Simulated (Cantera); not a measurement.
An adiabatic, constant-pressure homogeneous reactor starts with C2H4 : O2 : N2 = 1 : 3 : 20.7 (molar parts), equivalence ratio 1.0, at 1500 K and 180 Torr.

Cantera simulation using GRI-Mech 3.0 (53 species, 325 reactions); the numbers are that mechanism's predictions, not measurements. GRI-Mech 3.0 was tuned for natural gas; its chemistry of ethylene as a main component is partial and can be far from experiment.

One state of this run: T (K) = 2327; x C2H4 = <1e-12; x O2 = 0.0198; x CH2O = 2.26e-11; x OH = 0.0107; x O = 0.00805. x: mole fraction; the columns are a selection and need not sum to one.

Question: Which value of t (s) does it belong to?
(A) 0.00352
(B) 0.200
(C) 3.00e-6
(D) 0.000170

Answer: A, 0.00352
